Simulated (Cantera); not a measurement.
# Ignition delay

Mixture: C2H4 : O2 : N2 = 1 : 2.31 : 8.68 (molar parts), equivalence ratio 1.3, at 5550 Torr, adiabatic and at constant pressure. Ignition delay is the time to a rise of 400 K.

Computed with Cantera and GRI-Mech 3.0 (53 species, 325 reactions). GRI-Mech 3.0 was tuned for natural gas; its chemistry of ethylene as a main component is partial and can be far from experiment.

| T0 (K) | delay (ms) |
|---|---|
| 1175 | 1.69 |
| 1250 | 0.258 |
| 1325 | 0.0524 |
| 1400 | 0.0155 |
| 1475 | 0.00743 |
| 1550 | 0.00457 |
| 1625 | 0.00318 |

The apparent activation energy between 1475 and 1625 K comes out as 110 kJ/mol.
